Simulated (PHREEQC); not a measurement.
City or well water: an equilibrium model

A made-up water analysis in mg/L, 40 °C, pH 6.49, pe 12.4:

```json
[
 {"constituent": "Na", "mg/L": "3.06"},
 {"constituent": "K", "mg/L": "0.376"},
 {"constituent": "Ca", "mg/L": "8.46"},
 {"constituent": "Mg", "mg/L": "10.3"},
 {"constituent": "Cl", "mg/L": "3.95"},
 {"constituent": "S(6) as SO4", "mg/L": "51.7"},
 {"constituent": "Alkalinity as HCO3", "mg/L": "9.1"},
 {"constituent": "Ba", "mg/L": "0.735"},
 {"constituent": "Li", "mg/L": "0.00267"},
 {"constituent": "Si as SiO2", "mg/L": "0.0374"},
 {"constituent": "Cd", "mg/L": "0.597"}
]
```

Na is adjusted to close the charge balance.
Valence states are taken as typed.

All values are PHREEQC results (ion-association model, phreeqc.dat), not measurements.

No solid was allowed to form.

Question: Predict the ionic strength, specific conductance.

Answer: ionic strength 0.00230 mol/kgw; specific conductance 204 µS/cm.

Question: In which forms is Cd present?

Answer: Cd+2 90 %, CdSO4 8.9 %, CdCl+ 0.8 % of the Cd.

Saturation is exceeded, for instance for Barite; the values hold only as long as no solid forms. Complexes and solids missing from the database can't appear. Away from 25 °C the constants follow the database's enthalpies or fits; those with neither stay at their 25 °C values.
